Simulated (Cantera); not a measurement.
Input: 1 mol SiC, 0.67 mol CO₂, 4.8 mol N₂, held at 9.20 bar.

Equilibrium computed with Cantera from the NASA thermochemical tables; the gas is ideal and each condensed phase is pure. Candidate condensed phases: C, Si, SiC, SiO₂, Si₂N₂O, Si₃N₄; 34 gas species. Kinetics and transport are ignored.

**Question.** At 1773 K, list the 4 most abundant gas species with their mole fractions, and the condensed phases.

**Answer.** N₂ 0.837, CO 0.163, SiO 2.58e-5, CO₂ 2.16e-5. Condensed: C(graphite) + Si₂N₂O(s).
